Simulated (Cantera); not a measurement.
A Cantera script and its output.

```python
import numpy as np
import cantera as ct

gas = ct.Solution("gri30.yaml")
gas.TPX = 1150, 1000000, {'C2H4': 0.012, 'O2': 0.011, 'N2': 1}
reactor = ct.IdealGasConstPressureReactor(gas, energy="off", clone=False)
net = ct.ReactorNet([reactor])
net.rtol, net.atol = 1e-08, 1e-18
show = ['C2H4', 'O2', 'OH', 'N2O', 'CO', 'H2O']
times = np.geomspace(5e-05, 100, 12)

steps = ct.SolutionArray(gas, extra=["t"])
rows = []
print(f"{'t/s':>10s}{'T/K':>9s}{'P/Pa':>11s}" + "".join(f"{s:>11s}" for s in show))
for t in times:
    while net.time < t:
        t_next = net.step()
        steps.append(gas.state, t=t_next)
    rows.append([np.interp(t, steps.t, y) for y in (steps.T, steps.P, *steps(*show).X.T)])
    print(f"{t:10.3e}{rows[-1][0]:9.1f}{rows[-1][1]:11.4g}" + "".join(f"{x:11.3e}" for x in rows[-1][2:]))
rate = np.gradient(steps.T, steps.t)
print("integrator steps:", len(steps.t))
if steps.T.max() > steps.T[0] + 200:
    print(f"time of steepest temperature rise: {steps.t[rate.argmax()]:.4e} s")
gas.TPX = 1150, 1000000, {'C2H4': 0.012, 'O2': 0.011, 'N2': 1}
gas.equilibrate("TP")
print(f"equilibrium (TP): T = {gas.T:.1f} K  " + "  ".join(f"{s} {gas[s].X[0]:.3e}" for s in show))
```

It prints:

```
       t/s      T/K       P/Pa       C2H4         O2         OH        N2O         CO        H2O
 5.000e-05   1150.0      1e+06  1.173e-02  1.075e-02  4.325e-15  1.581e-16  1.899e-12  3.407e-13
 1.870e-04   1150.0      1e+06  1.173e-02  1.075e-02  7.603e-15  6.598e-16  1.021e-11  1.930e-12
 6.992e-04   1150.0      1e+06  1.173e-02  1.075e-02  2.668e-14  4.202e-15  8.770e-11  1.789e-11
 2.615e-03   1150.0      1e+06  1.173e-02  1.075e-02  8.670e-13  1.863e-13  4.191e-09  9.393e-10
 9.778e-03   1150.0      1e+06  4.309e-03  9.174e-04  4.857e-08  1.042e-08  1.069e-02  6.913e-03
 3.657e-02   1150.0      1e+06  3.558e-03  8.186e-05  1.317e-09  1.171e-08  1.214e-02  7.313e-03
 1.367e-01   1150.0      1e+06  3.308e-03  8.585e-06  2.003e-10  1.067e-08  1.240e-02  7.325e-03
 5.113e-01   1150.0      1e+06  3.034e-03  3.114e-07  9.138e-11  7.656e-09  1.248e-02  7.310e-03
 1.912e+00   1150.0      1e+06  2.642e-03  7.565e-11  7.247e-11  2.361e-09  1.246e-02  7.272e-03
 7.151e+00   1150.0      1e+06  2.381e-03  1.838e-18  6.684e-11  3.060e-11  1.235e-02  7.154e-03
 2.674e+01   1150.0      1e+06  2.216e-03  6.736e-19  5.490e-11  3.433e-16  1.200e-02  6.790e-03
 1.000e+02   1150.0      1e+06  1.869e-03  4.266e-19  3.566e-11  2.095e-16  1.117e-02  5.926e-03
integrator steps: 2529
equilibrium (TP): T = 1150.0 K  C2H4 1.609e-06  O2 4.353e-25  OH 9.641e-15  N2O 5.288e-20  CO 2.104e-02  H2O 9.346e-06
```

Model: GRI-Mech 3.0 (53 species, 325 reactions), integrated in Cantera. GRI-Mech 3.0 was tuned for natural gas; its chemistry of ethylene as a main component is partial and can be far from experiment.
